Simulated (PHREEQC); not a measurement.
H2SO4 is added in steps, without added water, to 1 kg of water holding 0.12 mol KOH, 8.2e-06 mol H4SiO4 and 0.00078 mol K3PO4, at 25 °C. Oxygen is held at 0.21 atm. CO2 is held at log p = -2 (atm). Only these solids could form: Quartz.

Base run: PHREEQC, ion-association model, wateq4f.dat. Each further column changes one thing. The table gives HCO3- (mol/kgw).

| H2SO4 added (mol) | base | K3PO4 from 0.00078 to 0.000858 mol/kgw | temperature from 25 to 75 °C | K3PO4 left out | no solid may form |
|---|---|---|---|---|---|
| 0 | 0.109 | 0.109 | 0.0879 | 0.108 | 0.109 |
| 0.00825 | 0.0948 | 0.0949 | 0.0782 | 0.0942 | 0.0948 |
| 0.0165 | 0.0809 | 0.0809 | 0.0680 | 0.0802 | 0.0809 |
| 0.02475 | 0.0666 | 0.0666 | 0.0573 | 0.0659 | 0.0666 |
| 0.033 | 0.0519 | 0.0520 | 0.0458 | 0.0512 | 0.0519 |
| 0.04125 | 0.0368 | 0.0369 | 0.0334 | 0.0361 | 0.0368 |
| 0.0495 | 0.0213 | 0.0214 | 0.0200 | 0.0205 | 0.0213 |
| 0.05775 | 0.00539 | 0.00548 | 0.00519 | 0.00447 | 0.00539 |
| 0.066 | 6.29e-8 | 6.40e-8 | 5.68e-8 | 5.32e-8 | 6.29e-8 |

H3PO4, which wateq4f.dat lacks, is added to it with the constant of phreeqc.dat. Constants without temperature data keep their 25 °C values here.
